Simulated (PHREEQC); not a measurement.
A made-up water analysis in mg/kgw, 25 °C, pH 8.37, pe 12.9: Na 22.1; K 17; Ca 5.38; Mg 0.663; Cl 17.4; S(6) as SO4 31.5; Alkalinity as HCO3 34.1; Ba 2.75.

Valence states are taken as typed.

Model: ion-association model, wateq4f.dat, run in PHREEQC.

Q: The ionic strength comes out as 0.00220 mol/kgw. What activity coefficients do Na+, CO3-2, OH-, Mg+2, SO4-2 get?

A: Na+ 0.95, CO3-2 0.82, OH- 0.95, Mg+2 0.82, SO4-2 0.81.

No solid was allowed to form. The solution is supersaturated, for example in Barite, so a real one may precipitate; this is no full list.
